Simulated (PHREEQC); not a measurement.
PHREEQC input (ion-association model, wateq4f.dat):

```
SOLUTION 1
  temp 25
  units mmol/kgw
  pH 7 charge
  S(-2) 2.5
  Na 5
  C(4) 1 CO2(g) -2
END
```

Output:

```
Initial solution 1.

-----------------------------Solution composition------------------------------

	Elements           Molality       Moles

	C(4)              3.563e-03   3.563e-03  Equilibrium with CO2(g)
	Na                5.000e-03   5.000e-03
	S(-2)             2.500e-03   2.500e-03

----------------------------Description of solution----------------------------

                                       pH  =   7.295      Charge balance
                                       pe  =   4.000
                        Activity of water  =   1.000
                 Ionic strength (mol/kgw)  =   4.996e-03
                       Mass of water (kg)  =   1.000e+00
                 Total alkalinity (eq/kg)  =   5.000e-03
                       Total CO2 (mol/kg)  =   3.563e-03
                       Temperature (°C)  =  25.00
                  Electrical balance (eq)  =  -9.594e-18
 Percent error, 100*(Cat-|An|)/(Cat+|An|)  =  -0.00
                               Iterations  =   6
                                  Total H  = 1.110189e+02
                                  Total O  = 5.551657e+01

----------------------------Distribution of species----------------------------

                                               Log       Log       Log    mole V
   Species          Molality    Activity  Molality  Activity     Gamma  cm³/mol

   OH-             2.130e-07   1.972e-07    -6.672    -6.705    -0.033     (0)
   H+              5.435e-08   5.075e-08    -7.265    -7.295    -0.030      0.00
   H2O             5.551e+01   9.998e-01     1.744    -0.000     0.000     18.07
C(4)          3.563e-03
   HCO3-           3.212e-03   2.983e-03    -2.493    -2.525    -0.032     (0)
   CO2             3.401e-04   3.405e-04    -3.468    -3.468     0.000     (0)
   NaHCO3          7.760e-06   7.769e-06    -5.110    -5.110     0.000     (0)
   CO3-2           3.703e-06   2.757e-06    -5.431    -5.560    -0.128     (0)
   NaCO3-          2.559e-07   2.377e-07    -6.592    -6.624    -0.032     (0)
H(0)          3.642e-26
   H2              1.821e-26   1.823e-26   -25.740   -25.739     0.000     (0)
Na            5.000e-03
   Na+             4.992e-03   4.631e-03    -2.302    -2.334    -0.033     (0)
   NaHCO3          7.760e-06   7.769e-06    -5.110    -5.110     0.000     (0)
   NaCO3-          2.559e-07   2.377e-07    -6.592    -6.624    -0.032     (0)
O(0)          0.000e+00
   O2              0.000e+00   0.000e+00   -40.902   -40.902     0.000     (0)
S(-2)         2.500e-03
   HS-             1.772e-03   1.642e-03    -2.751    -2.785    -0.033     (0)
   H2S             7.275e-04   7.283e-04    -3.138    -3.138     0.000     (0)
   S-2             5.260e-09   3.907e-09    -8.279    -8.408    -0.129     (0)

------------------------------Saturation indices-------------------------------

  Phase               SI** log IAP   log K(298 K,   1 atm)

  CO2(g)           -2.00     -3.47   -1.47  CO2
  H2(g)           -22.59    -25.74   -3.15  H2
  H2O(g)           -1.51     -0.00    1.51  H2O
  H2S(g)           -2.14     -3.14   -1.00  H2S
  Nahcolite        -4.31     -4.86   -0.55  NaHCO3
  Natron           -8.92    -10.23   -1.31  Na2CO3:10H2O
  O2(g)           -38.01    -40.90   -2.89  O2
  Sulfur           14.62     -0.41  -15.03  S
  Thermonatrite   -10.35    -10.23    0.12  Na2CO3:H2O
  Trona           -14.29    -15.09   -0.80  NaHCO3:Na2CO3:2H2O

**For a gas, SI = log10(fugacity). Fugacity = pressure * phi / 1 atm.
  For ideal gases, phi = 1.
```

This is a speciation only: nothing precipitates in the calculation. The polysulfide entries of wateq4f.dat were taken out for this run. Rows of some solids may be left out of the saturation table. The pe isn't typed and stays at its default of 4, so the indices of metals, sulfur and redox gases mean little.
